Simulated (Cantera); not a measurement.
Mixture: C₂H₄ : O₂ : N₂ = 1 : 2.31 : 8.68 (molar parts), at 101000 Pa, adiabatic and at constant pressure. Ignition delay is the time to a rise of 400 K.

Cantera simulation using GRI-Mech 3.0 (53 species, 325 reactions); the numbers are that mechanism's predictions, not measurements. GRI-Mech 3.0 was tuned for natural gas; its chemistry of ethylene as a main component is partial and can be far from experiment. Where the delays flatten at high temperature, the 400 K rule measures the pace of heat release, not the induction time.

Problem. What does this change do: constant volume in place of constant pressure?

Solution. 
| quantity | before | after |
|---|---|---|
| delay at 1173 K | 0.957 ms | 0.948 ms |
| delay at 1373 K | 57.6 µs | 54.9 µs |
| delay at 1573 K | 22.1 µs | 20.7 µs |
| delay at 1773 K | 12.0 µs | 11.0 µs |
| delay at 1973 K | 7.42 µs | 6.76 µs |
| apparent activation energy between 1873 and 2073 K | 71 kJ/mol | 72 kJ/mol |
